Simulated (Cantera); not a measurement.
Standard-state values (1 bar) from the NASA 1993 polynomials, evaluated with Cantera. Values are per mole of reaction as written; species without (g) are pure solids or liquids, kept so even where they would boil at 1 bar.

Between 300 and 1598 K, where is each reaction favourable under standard conditions?
- N2O(g) + 2 Si = Si2N2O


- N2O(g) + 2 Si = Si2N2O: ΔG° is -966 kJ at 300 K and -698 kJ at 1598 K; it stays negative (K > 1). ΔH° is -1018 kJ and ΔS° -200 J/K at 1598 K.
